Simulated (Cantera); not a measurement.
Cantera run:

```python
import numpy as np
import cantera as ct

gas_names = """
    C CCL CCLF3 CCL2 CCL2F2 CCL3 CCL3F CCL4 CF CF2 CF3 CF4 CH CHCL CHCLF2 CHCL2F CHCL3 CHF3 CH2 CH2CLF
    CH2CL2 CH2F2 CH3 CH3CL CH3F CH4 C2 C2CL2 C2CL4 C2CL6 C2F2 C2F4 C2H C2HCL C2HF C2H2,acetylene
    C2H2,vinylidene C2H3,vinyl C2H4 C2H5 C2H6 C3 C3H3,propargyl C3H4,allene C3H4,propyne C3H4,cyclo-
    C3H5,allyl C3H6,propylene C3H6,cyclo- C3H7,n-propyl C3H7,i-propyl C3H8 C4 C4H2 C4H4,1,3-cyclo-
    C4H6,butadiene C4H6,2-butyne C4H6,cyclo- C4H8,1-butene C4H8,cis2-buten C4H8,tr2-butene
    C4H8,isobutene C4H8,cyclo- C4H9,n-butyl C4H9,i-butyl C4H9,s-butyl C4H9,t-butyl C4H10,isobutane
    C4H10,n-butane C5 C5H6,1,3cyclo- C5H8,cyclo- C5H10,1-pentene C5H10,cyclo- C5H11,pentyl
    C5H11,t-pentyl C5H12,n-pentane C5H12,i-pentane CH3C(CH3)2CH3 C6H2 C6H5,phenyl C6H6 C6H10,cyclo-
    C6H12,1-hexene C6H12,cyclo- C6H13,n-hexyl C7H7,benzyl C7H8 C7H14,1-heptene C7H15,n-heptyl
    C7H16,n-heptane C8H8,styrene C8H10,ethylbenz C8H16,1-octene C8H17,n-octyl C8H18,isooctane
    C8H18,n-octane C9H19,n-nonyl C10H8,naphthale C10H21,n-decyl C12H9,o-bipheny C12H10,bipheny CL CLF
    CLF3 CL2 F F2 H HCL HF H2 H2F2 H3F3 H4F4 H5F5 H6F6 H7F7
""".split()
cond_names = """
    C(gr) C6H6(L) C7H8(L) C8H18(L),n-octa
""".split()


def load(file, names, dense=False):
    # The tables refer to 1 bar. Condensed volumes are neglected.
    table = {s.name: s for s in ct.Species.list_from_file(file)}
    out = []
    for n in names:
        d = dict(table[n].input_data)
        d["thermo"] = dict(d["thermo"], **{"reference-pressure": 1e5})
        if dense:
            d["equation-of-state"] = {"model": "constant-volume", "density": "1e6 g/cm^3"}
        out.append(ct.Species.from_dict(d))
    return out


gas = ct.Solution(thermo="ideal-gas", species=load("nasa_gas.yaml", gas_names))
cond = {s.name: ct.Solution(thermo="fixed-stoichiometry", species=[s], name=s.name)
        for s in load("nasa_condensed.yaml", cond_names, dense=True)}
atoms = {
    'c-C4F8': {'C': 4, 'F': 8},
    'HCl': {'H': 1, 'CL': 1},
    'H2': {'H': 2},
}
top_T = {'C(gr)': 4500}  # K; cautious upper limits of use, not melting points


def equilibrate(T, P, feed):
    n = {}
    for name, mol in feed.items():
        for a, k in atoms[name].items():
            n[a] = n.get(a, 0.0) + k * mol
    gas.TPX = T, P, n
    mass = sum(n.values()) * gas.mean_molecular_weight
    gas.equilibrate("TP")
    valid = [c for c in cond.values() if c.min_temp <= T <= top_T.get(c.name, c.max_temp)]
    mix = ct.Mixture([(gas, mass / gas.mean_molecular_weight)] + [(c, 0.0) for c in valid])
    mix.T, mix.P = T, P
    mix.equilibrate("TP", solver="vcs", rtol=1e-11, max_steps=5000)
    return mix


results = []
feed = {'c-C4F8': 1, 'HCl': 0.18, 'H2': 14}  # mol
T = 1398.15  # K
for P in [1, 3.6, 13, 46, 170, 600, 2200, 7700, 28000, 100000]:
    mix = equilibrate(T, P, feed)
    results.append((T, P, feed, dict(zip(mix.species_names, mix.species_moles))))

top = {s: max(r[3][s] / sum(r[3][g] for g in gas_names) for r in results) for s in gas_names}
cols = sorted((s for s in top if top[s] > 0.001), key=lambda s: -top[s])[:7]
seen = [c for c in cond_names if any(r[3].get(c, 0) > 1e-12 for r in results)]
print("log10 of partial pressures in bar; condensed amounts in mol")
print(f"{'P/Pa':>10s}" + "".join(f"{s[:9]:>10s}" for s in cols + seen))
for T, P, feed, n in results:
    ng = sum(n[g] for g in gas_names)
    print(f"{P:10.4g}" + "".join(f"{np.log10(max(n[s] / ng * P / 1e5, 1e-99)):10.3f}" for s in cols)
          + "".join(f"{n.get(c, 0):10.4g}" for c in seen))
```

Output:

```
log10 of partial pressures in bar; condensed amounts in mol
      P/Pa        H2        HF       HCL       CH4         H     C(gr)
         1    -5.260    -5.357    -7.005   -12.881    -7.954         4
       3.6    -4.704    -4.800    -6.449   -11.767    -7.676         4
        13    -4.146    -4.243    -5.891   -10.652    -7.397         4
        46    -3.597    -3.694    -5.342    -9.554    -7.123         4
       170    -3.029    -3.126    -4.774    -8.418    -6.839         4
       600    -2.481    -2.578    -4.226    -7.323    -6.565         4
      2200    -1.917    -2.014    -3.662    -6.195    -6.283     3.999
      7700    -1.373    -1.470    -3.118    -5.107    -6.011     3.998
   2.8e+04    -0.813    -0.909    -2.557    -3.986    -5.731     3.993
     1e+05    -0.261    -0.356    -2.004    -2.882    -5.455     3.976
```

Method: chemical equilibrium by Gibbs-energy minimisation in Cantera with the NASA 1993 tables (ideal gas, pure condensed phases). The feed counts by its element totals alone.
